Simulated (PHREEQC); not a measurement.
PHREEQC input (ion-association model, wateq4f.dat):

```
SOLUTION 1
  temp 45
  units mmol/kgw
  pH 7 charge
  S(6) 5
  Cl 63.6
  Fe(3) 20
  K 3.6
END
```

Output (species under 1e-10 mol/kgw left out):

```
Initial solution 1.

-----------------------------Solution composition------------------------------

	Elements           Molality       Moles

	Cl                6.360e-02   6.360e-02
	Fe(3)             2.000e-02   2.000e-02
	K                 3.600e-03   3.600e-03
	S(6)              5.000e-03   5.000e-03

----------------------------Description of solution----------------------------

                                       pH  =   1.904      Charge balance
                                       pe  =   4.000
                        Activity of water  =   0.998
                 Ionic strength (mol/kgw)  =   8.989e-02
                       Mass of water (kg)  =   1.000e+00
                 Total alkalinity (eq/kg)  =  -5.000e-02
                       Temperature (°C)  =  45.00
                  Electrical balance (eq)  =   1.008e-11
 Percent error, 100*(Cat-|An|)/(Cat+|An|)  =   0.00
                               Iterations  =  11
                                  Total H  = 1.110343e+02
                                  Total O  = 5.553213e+01

----------------------------Distribution of species----------------------------

                                               Log       Log       Log    mole V
   Species          Molality    Activity  Molality  Activity     Gamma  cm³/mol

   H+              1.512e-02   1.247e-02    -1.820    -1.904    -0.084      0.00
   H2O             5.551e+01   9.984e-01     1.744    -0.001     0.000     18.19
Cl            6.360e-02
   Cl-             5.772e-02   4.416e-02    -1.239    -1.355    -0.116     (0)
   FeCl+2          5.316e-03   2.003e-03    -2.274    -2.698    -0.424     (0)
   FeCl2+          2.796e-04   2.181e-04    -3.554    -3.661    -0.108     (0)
   FeCl3           9.433e-07   9.631e-07    -6.025    -6.016     0.009     (0)
Fe(3)         2.000e-02
   FeCl+2          5.316e-03   2.003e-03    -2.274    -2.698    -0.424     (0)
   Fe+3            4.700e-03   8.292e-04    -2.328    -3.081    -0.753     (0)
   FeSO4+          3.622e-03   2.838e-03    -2.441    -2.547    -0.106     (0)
   FeOH+2          3.428e-03   1.292e-03    -2.465    -2.889    -0.424     (0)
   Fe2(OH)2+4      1.099e-03   2.070e-05    -2.959    -4.684    -1.725     (0)
   FeCl2+          2.796e-04   2.181e-04    -3.554    -3.661    -0.108     (0)
   FeHSO4+2        2.700e-04   1.000e-04    -3.569    -4.000    -0.431     (0)
   Fe(OH)2+        8.841e-05   6.970e-05    -4.054    -4.157    -0.103     (0)
   Fe3(OH)4+5      2.650e-05   5.349e-08    -4.577    -7.272    -2.695     (0)
   Fe(SO4)2-       1.765e-05   1.377e-05    -4.753    -4.861    -0.108     (0)
   FeCl3           9.433e-07   9.631e-07    -6.025    -6.016     0.009     (0)
   Fe(OH)3         1.594e-09   1.627e-09    -8.798    -8.789     0.009     (0)
K             3.600e-03
   K+              3.593e-03   2.749e-03    -2.445    -2.561    -0.116     (0)
   KSO4-           7.002e-06   5.521e-06    -5.155    -5.258    -0.103     (0)
S(6)          5.000e-03
   FeSO4+          3.622e-03   2.838e-03    -2.441    -2.547    -0.106     (0)
   SO4-2           5.516e-04   2.061e-04    -3.258    -3.686    -0.427     (0)
   HSO4-           5.141e-04   3.994e-04    -3.289    -3.399    -0.110     (0)
   FeHSO4+2        2.700e-04   1.000e-04    -3.569    -4.000    -0.431     (0)
   Fe(SO4)2-       1.765e-05   1.377e-05    -4.753    -4.861    -0.108     (0)
   KSO4-           7.002e-06   5.521e-06    -5.155    -5.258    -0.103     (0)

------------------------------Saturation indices-------------------------------

  Phase               SI** log IAP   log K(318 K,   1 atm)

  Fe(OH)2.7Cl.3     4.69      1.65   -3.04  Fe(OH)2.7Cl0.3
  Fe(OH)3(a)       -2.26      2.63    4.89  Fe(OH)3
  Goethite          4.30      2.63   -1.67  FeOOH
  H2(g)           -11.81    -15.04   -3.23  H2
  H2O(g)           -1.03     -0.00    1.03  H2O
  Hematite         10.69      5.26   -5.43  Fe2O3
  Jarosite-K        2.89     -7.76  -10.65  KFe3(SO4)2(OH)6
  JarositeH         0.83     -7.10   -7.93  (H3O)Fe3(SO4)2(OH)6
  Maghemite        -1.13      5.26    6.39  Fe2O3
  O2(g)           -53.25    -56.25   -3.01  O2

**For a gas, SI = log10(fugacity). Fugacity = pressure * phi / 1 atm.
  For ideal gases, phi = 1.
```

This is a speciation only: nothing precipitates in the calculation. The solution is supersaturated, for example in Jarosite-K, Hematite (slow to form), so a real one may precipitate; this is no full list. Complexes and solids missing from the database can't appear. At this temperature some constants are extrapolated from 25 °C, and those without enthalpy data are left unchanged. Rows of some solids may be left out of the saturation table. The pe isn't typed and stays at its default of 4, so the indices of metals, sulfur and redox gases mean little. Solids whose constants lack an enthalpy keep their 25 °C log K in the table.
